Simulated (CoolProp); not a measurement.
The fluid at 229.65 K and 0.00503 MPa is compressed adiabatically to 0.0321 MPa with isentropic efficiency 0.7. The same conditions are run with several fluids, on thermodynamics alone (safety and materials aside).

Model: reference Helmholtz-energy equation of state of each fluid (1-butene: Lemmon 2005; R152A: Outcalt 1996; R134a: Tillner-Roth 1994; sulfur hexafluoride: Guder 2009; propylene: Lemmon 2013), in CoolProp.

Rank 1-butene, R152A, R134a, sulfur hexafluoride, propylene by work (kJ/kg), highest first.

propylene (137), 1-butene (99.6), R152A (86.9), R134a (54.8), sulfur hexafluoride (38.0)

```tsv
fluid	final temperature (K)	final density (kg/m³)
1-butene	301.7	0.724
R152A	319.9	0.801
R134a	300.9	1.32
sulfur hexafluoride	293.3	1.93
propylene	324.4	0.503
```
